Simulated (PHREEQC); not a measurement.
PHREEQC input (ion-association model, wateq4f.dat):

```
SOLUTION 1
  temp 25
  units mol/kgw
  pH 7 charge
  F 0.51
  Na 0.27
  S(6) 0.32
END
```

Output (species under 1e-10 mol/kgw left out):

```
Initial solution 1.

-----------------------------Solution composition------------------------------

	Elements           Molality       Moles

	F                 5.100e-01   5.100e-01
	Na                2.700e-01   2.700e-01
	S(6)              3.200e-01   3.200e-01

----------------------------Description of solution----------------------------

                                       pH  =   0.961      Charge balance
                                       pe  =   4.000
                        Activity of water  =   0.982
                 Ionic strength (mol/kgw)  =   4.628e-01
                       Mass of water (kg)  =   1.000e+00
                 Total alkalinity (eq/kg)  =  -8.800e-01
                       Temperature (°C)  =  25.00
                  Electrical balance (eq)  =   9.995e-11
 Percent error, 100*(Cat-|An|)/(Cat+|An|)  =   0.00
                               Iterations  =   9
                                  Total H  = 1.118924e+02
                                  Total O  = 5.678622e+01

----------------------------Distribution of species----------------------------

                                               Log       Log       Log    mole V
   Species          Molality    Activity  Molality  Activity     Gamma  cm³/mol

   H+              1.426e-01   1.094e-01    -0.846    -0.961    -0.115      0.00
   H2O             5.551e+01   9.816e-01     1.744    -0.008     0.000     18.07
F             5.100e-01
   HF              2.207e-01   2.455e-01    -0.656    -0.610     0.046     (0)
   H2F2            1.412e-01   1.571e-01    -0.850    -0.804     0.046     (0)
   F-              2.343e-03   1.496e-03    -2.630    -2.825    -0.195     (0)
   HF2-            2.207e-03   1.410e-03    -2.656    -2.851    -0.195     (0)
   NaF             1.381e-04   1.536e-04    -3.860    -3.814     0.046     (0)
Na            2.700e-01
   Na+             2.511e-01   1.784e-01    -0.600    -0.749    -0.148     (0)
   NaSO4-          1.881e-02   1.309e-02    -1.726    -1.883    -0.157     (0)
   NaF             1.381e-04   1.536e-04    -3.860    -3.814     0.046     (0)
S(6)          3.200e-01
   HSO4-           2.320e-01   1.558e-01    -0.634    -0.807    -0.173     (0)
   SO4-2           6.915e-02   1.465e-02    -1.160    -1.834    -0.674     (0)
   NaSO4-          1.881e-02   1.309e-02    -1.726    -1.883    -0.157     (0)

------------------------------Saturation indices-------------------------------

  Phase               SI** log IAP   log K(298 K,   1 atm)

  H2(g)            -9.92    -13.07   -3.15  H2
  H2O(g)           -1.52     -0.01    1.51  H2O
  Mirabilite       -2.30     -3.41   -1.11  Na2SO4:10H2O
  O2(g)           -63.36    -66.25   -2.89  O2
  Thenardite       -3.15     -3.33   -0.18  Na2SO4

**For a gas, SI = log10(fugacity). Fugacity = pressure * phi / 1 atm.
  For ideal gases, phi = 1.
```

This is a speciation only: nothing precipitates in the calculation. wateq4f.dat counts part of the HF as a dimer, H2F2, which phreeqc.dat doesn't know; its constant is uncertain. Rows of some solids may be left out of the saturation table. The pe isn't typed and stays at its default of 4, so the indices of metals, sulfur and redox gases mean little.
